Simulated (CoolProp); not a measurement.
Model: reference Helmholtz-energy equation of state, Akasaka 2012, in CoolProp.

Q: Give the vapour pressure (kPa), liquid density (kg/m³), enthalpy of vaporisation (kJ/kg) of saturated CF3OCH3 (HFE-143m) at 313.9, 335 K.

A: 
| T (K) | p (kPa) | liquid density (kg/m³) | enthalpy of vaporisation (kJ/kg) |
|---|---|---|---|
| 313.9 | 888 | 1040 | 163 |
| 335 | 1490 | 949 | 139 |
